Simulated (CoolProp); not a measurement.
A single-stage vapour-compression cycle with the fluid: evaporating at 290.15 K (dew point), condensing at 313.15 K (bubble point), superheat 0 K, subcooling 5 K, compressor efficiency 0.65, no pressure losses. The same conditions are run with several fluids, on thermodynamics alone (safety and materials aside).

Values from CoolProp's reference Helmholtz-energy equation of state of each fluid (R113: Marx 1992; R1234ze(E): Thol 2016; R1224YDZ: Akasaka 2023; R236EA: Rui 2013; R1132(E): Akasaka 2024; hydrogen chloride: Thol 2018).

Question: Rank R113, R1234ze(E), R1224YDZ, R236EA, R1132(E), hydrogen chloride by cooling COP, highest first.

Answer: R113 (7.82), R1224YDZ (7.72), R236EA (7.63), R1234ze(E) (7.50), R1132(E) (7.07), hydrogen chloride (6.07)

| fluid | pressure ratio | discharge temperature (K) | refrigerating effect (kJ/kg) | volumetric capacity (kJ/m³) |
|---|---|---|---|---|
| R113 | 2.42 | 318.1 | 137 | 351 |
| R1234ze(E) | 1.97 | 318.4 | 148 | 3040 |
| R1224YDZ | 2.22 | 317.8 | 148 | 1050 |
| R236EA | 2.19 | 314.6 | 137 | 1420 |
| R1132(E) | 1.79 | 328.7 | 193 | 8600 |
| hydrogen chloride | 1.66 | 339.4 | 222 | 20100 |
